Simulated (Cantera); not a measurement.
Input (Python, Cantera) and output of one run.

```python
import numpy as np
import cantera as ct

gas_names = """
    C CF CF2 CF3 CF4 C2 C2F2 C2F4 C3 C4 C5 F F2
""".split()
cond_names = """
    C(gr)
""".split()


# ... load() reads the species with a 1 bar reference pressure and builds the phases ...
atoms = {
    'C2F6': {'C': 2, 'F': 6},
    'F2': {'F': 2},
}
top_T = {'C(gr)': 4500}  # K; cautious upper limits of use, not melting points


# ... equilibrate(T, P, feed) seeds the gas with the atoms and calls Mixture.equilibrate('TP', solver="vcs", rtol=1e-11, max_steps=5000) ...
results = []
feed = {'C2F6': 1, 'F2': 0.84}  # mol
for P in [1, 5.2, 27, 140, 720, 3700, 19000, 100000]:
    for T in [925, 1125, 1325, 1525, 1725, 1925, 2125, 2325, 2525, 2725]:
        mix = equilibrate(T, P, feed)
        results.append((T, P, feed, dict(zip(mix.species_names, mix.species_moles))))

for T, P, feed, n in results:
    print(f"{T:7g} {P:10.4g}  " + (" + ".join(c for c in cond_names if n.get(c, 0) > 1e-12) or "gas only"))
```

It prints:

```
    925          1  C(gr)
   1125          1  C(gr)
   1325          1  C(gr)
   1525          1  C(gr)
   1725          1  C(gr)
   1925          1  C(gr)
   2125          1  C(gr)
   2325          1  C(gr)
   2525          1  gas only
   2725          1  gas only
    925        5.2  C(gr)
   1125        5.2  C(gr)
   1325        5.2  C(gr)
   1525        5.2  C(gr)
   1725        5.2  C(gr)
   1925        5.2  gas only
   2125        5.2  C(gr)
   2325        5.2  C(gr)
   2525        5.2  C(gr)
   2725        5.2  gas only
    925         27  C(gr)
   1125         27  C(gr)
   1325         27  C(gr)
   1525         27  C(gr)
   1725         27  C(gr)
   1925         27  gas only
   2125         27  C(gr)
   2325         27  C(gr)
   2525         27  C(gr)
   2725         27  C(gr)
    925        140  C(gr)
   1125        140  C(gr)
   1325        140  C(gr)
   1525        140  C(gr)
   1725        140  C(gr)
   1925        140  gas only
   2125        140  gas only
   2325        140  C(gr)
   2525        140  C(gr)
   2725        140  C(gr)
    925        720  C(gr)
   1125        720  C(gr)
   1325        720  C(gr)
   1525        720  C(gr)
   1725        720  C(gr)
   1925        720  C(gr)
   2125        720  gas only
   2325        720  gas only
   2525        720  C(gr)
   2725        720  C(gr)
    925       3700  C(gr)
   1125       3700  C(gr)
   1325       3700  C(gr)
   1525       3700  C(gr)
   1725       3700  C(gr)
   1925       3700  C(gr)
   2125       3700  gas only
   2325       3700  gas only
   2525       3700  gas only
   2725       3700  gas only
    925    1.9e+04  C(gr)
   1125    1.9e+04  C(gr)
   1325    1.9e+04  C(gr)
   1525    1.9e+04  C(gr)
   1725    1.9e+04  C(gr)
   1925    1.9e+04  C(gr)
   2125    1.9e+04  C(gr)
   2325    1.9e+04  gas only
   2525    1.9e+04  gas only
   2725    1.9e+04  gas only
    925      1e+05  C(gr)
   1125      1e+05  C(gr)
   1325      1e+05  C(gr)
   1525      1e+05  C(gr)
   1725      1e+05  C(gr)
   1925      1e+05  C(gr)
   2125      1e+05  C(gr)
   2325      1e+05  gas only
   2525      1e+05  gas only
   2725      1e+05  gas only
```

Equilibrium computed with Cantera from the NASA thermochemical tables; the gas is ideal and each condensed phase is pure. The feed counts by its element totals alone.
